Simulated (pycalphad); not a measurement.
All values are pycalphad results on the COST 507 light-alloy database (1999) (1 atm), not direct measurements. These are 1990s assessments: newer ones move some temperatures and phases.

# Si-74.9Al (at.%): equilibrium cooling sequence

| T (K) | phases above | phases below |
|---|---|---|
| 1041.1 | LIQUID | DIAMOND_A4 + LIQUID |
| 850.1 | DIAMOND_A4 + LIQUID | DIAMOND_A4 + FCC_A1 |

Changes were sought between steps of 50 K, so a narrower field can be missed.

FCC_A1 is fcc; DIAMOND_A4 is diamond (Si).
